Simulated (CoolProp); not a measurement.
The fluid at 457.66 K and 4.12 MPa (liquid) is heated at constant pressure to 538.2 K. The same conditions are run with several fluids, on thermodynamics alone (safety and materials aside).

The numbers come from the reference Helmholtz-energy equation of state of each fluid (acetone: Lemmon 2006; octamethylcyclotetrasiloxane (D4): Thol 2015; benzene: Thol 2012; propylene glycol: Eisenbach 2021; n-nonane: Lemmon 2006) in CoolProp.

```json
[
 {"fluid": "acetone", "heat (kJ/kg)": "445", "final phase": "gas", "final density (kg/m³)": "___"},
 {"fluid": "octamethylcyclotetrasiloxane (D4)", "heat (kJ/kg)": "168", "final phase": "liquid", "final density (kg/m³)": "664"},
 {"fluid": "benzene", "heat (kJ/kg)": "209", "final phase": "liquid", "final density (kg/m³)": "___"},
 {"fluid": "propylene glycol", "heat (kJ/kg)": "287", "final phase": "liquid", "final density (kg/m³)": "___"},
 {"fluid": "n-nonane", "heat (kJ/kg)": "245", "final phase": "liquid", "final density (kg/m³)": "___"}
]
```

Task: What belongs in the gaps?

Result: 
- acetone, final density (kg/m³): 79.6
- benzene, final density (kg/m³): 527
- propylene glycol, final density (kg/m³): 810
- n-nonane, final density (kg/m³): 501
